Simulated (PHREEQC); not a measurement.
Predominance of Ag at 25 °C: total Ag 9e-06 mol/kgw, Cl 0.0064, in an inert sodium salt; pH is set by adding NaOH or an inert acid, and the ionic strength runs from 0.12 to 0.26 mol/kgw over the map. No CO2 enters from the air. The second axis is pe, inside the stability field of water, with full redox equilibrium. Solids allowed: Cerargyrite, Ag2O, AgMetal. Others were left out.  Each point names the form that holds most of the Ag.

All values are PHREEQC results (ion-association model, wateq4f.dat), not measurements.

### Question
Which form predominates at each of these points? (1) pH 12, pe -10 (Eh -0.59 V); (2) pH 6, pe 9 (Eh 0.53 V); (3) pH 7, pe -4 (Eh -0.24 V); (4) pH 1, pe 8 (Eh 0.47 V).

### Answer
(1) AgMetal (solid); (2) Cerargyrite (solid); (3) AgMetal (solid); (4) Cerargyrite (solid).

Phases and species missing from the database can't appear, and slow reactions may keep a real system off this map.  Bromine and chlorine redox is not in the database.
